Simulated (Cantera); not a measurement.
Standard-state values (1 bar) from the NASA 1993 polynomials, evaluated with Cantera. Values are per mole of reaction as written; species without (g) are pure solids or liquids, kept so even where they would boil at 1 bar.

Problem. Between 423 and 598 K, where is each reaction favourable under standard conditions?
- 12 NiS + C2H4(g) → 2 CS2(g) + 2 H2(g) + 4 Ni3S2
- S2(g) + 6 NiS → 2 Ni3S4

Solution. 
- 12 NiS + C2H4(g) → 2 CS2(g) + 2 H2(g) + 4 Ni3S2: ΔG° is 194 kJ at 423 K and 120 kJ at 598 K; it stays positive (K < 1). ΔH° is 372 kJ and ΔS° 421 J/K at 598 K.
- S2(g) + 6 NiS → 2 Ni3S4: ΔG° is -131 kJ at 423 K and -102 kJ at 598 K; it stays negative (K > 1). ΔH° is -195 kJ and ΔS° -155 J/K at 598 K.
